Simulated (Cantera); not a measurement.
## Stirred combustor or abatement burner

A perfectly stirred reactor is fed with C2H6 : O2 : N2 = 1 : 2.33 : 8.77 (molar parts), equivalence ratio 1.5, at 270 Torr; it is adiabatic with a 575 K inlet, and is followed from long to short residence time, starting on the burning branch (τ in s: 0.41, 0.14, 0.048, 0.016, 0.0056, 0.0019, 0.00066, 0.00022, 7.6e-05, 2.6e-05, 8.9e-06, 3e-06).

Model: GRI-Mech 3.0 (53 species, 325 reactions), integrated in Cantera.

| τ (s) | T (K) | x C2H6 | x O2 | x OH | x HCO | x HCN |
|---|---|---|---|---|---|---|
| 0.41 | 2132 | 2.44e-7 | 5.54e-5 | 0.000996 | 6.63e-8 | 5.29e-6 |
| 0.14 | 2121 | 6.31e-7 | 0.000107 | 0.00131 | 1.34e-7 | 1.10e-5 |
| 0.048 | 2109 | 1.63e-6 | 0.000204 | 0.00165 | 2.98e-7 | 2.23e-5 |
| 0.016 | 2097 | 4.45e-6 | 0.000401 | 0.00195 | 7.43e-7 | 4.82e-5 |
| 0.0056 | 2085 | 1.22e-5 | 0.000833 | 0.00211 | 1.90e-6 | 0.000105 |
| 0.0019 | 2069 | 3.68e-5 | 0.00202 | 0.00216 | 5.19e-6 | 0.000210 |
| 0.00066 | 2029 | 0.000121 | 0.00547 | 0.00207 | 1.41e-5 | 0.000246 |
| 0.00022 | 575 | 0.0826 | 0.193 | <1e-12 | <1e-12 | <1e-12 |
| 7.6e-5 | 575 | 0.0826 | 0.193 | <1e-12 | <1e-12 | <1e-12 |
| 2.6e-5 | 575 | 0.0826 | 0.193 | <1e-12 | <1e-12 | <1e-12 |
| 8.9e-6 | 575 | 0.0826 | 0.193 | <1e-12 | <1e-12 | <1e-12 |
| 3.0e-6 | 575 | 0.0826 | 0.193 | <1e-12 | <1e-12 | <1e-12 |
x: mole fraction; the columns are a selection and need not sum to one.
